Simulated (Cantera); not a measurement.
Input (Python, Cantera) and output of one run.

```python
import numpy as np
import cantera as ct

gas_names = """
    N2 NO
""".split()
cond_names = """
    NbO(s) NbO(L) Nb(cr) Nb(L)
""".split()


# ... load() reads the species with a 1 bar reference pressure and builds the phases ...
species = {s.name: s for s in load("nasa_gas.yaml", gas_names) + load("nasa_condensed.yaml", cond_names)}
# Each term lists the table entries of one substance; the one whose range holds T is used.
reactions = {
    '2 NbO + N2(g) = 2 NO(g) + 2 Nb':
        [(-2, ['NbO(s)', 'NbO(L)']), (-1, ['N2']), (2, ['NO']), (2, ['Nb(cr)', 'Nb(L)'])],
}


def pick(names, T):
    return next(species[n] for n in names if species[n].thermo.min_temp <= T <= species[n].thermo.max_temp)


results = []
for label, terms in reactions.items():
    print(label)
    print("     T/K   dH/kJ  dS/(J/K)   dG/kJ   log10 K")
    for T in [300, 1573, 1773, 1973, 2173, 2373, 2573, 2773, 2973]:
        used = [(nu, pick(names, T)) for nu, names in terms]
        dH = sum(nu * s.thermo.h(T) for nu, s in used) / 1e6
        dS = sum(nu * s.thermo.s(T) for nu, s in used) / 1e3
        dG = dH - T * dS / 1e3
        logK = -dG * 1e6 / (ct.gas_constant * T * np.log(10))
        results.append((label, T, dH, dS, dG, logK, [s.name for _, s in used]))
        print(f"{T:8g} {dH:8.1f} {dS:8.1f} {dG:8.1f} {logK:8.2f}")
```

Output:

```
2 NbO + N2(g) = 2 NO(g) + 2 Nb
     T/K   dH/kJ  dS/(J/K)   dG/kJ   log10 K
     300   1021.9    210.7    958.6  -166.91
    1573   1007.6    194.6    701.5   -23.29
    1773   1004.4    192.6    662.8   -19.53
    1973   1001.0    190.8    624.5   -16.53
    2173    997.6    189.2    586.5   -14.10
    2373    823.7    110.5    561.4   -12.36
    2573    821.5    109.7    539.3   -10.95
    2773    874.0    128.7    517.0    -9.74
    2973    869.9    127.3    491.4    -8.63
```

Cantera with NASA thermochemical tables; ideal gases at 1 bar, condensed phases pure. NbO: taken at fixed stoichiometry. Condensed species are held in their standard states even where they would react or evaporate.
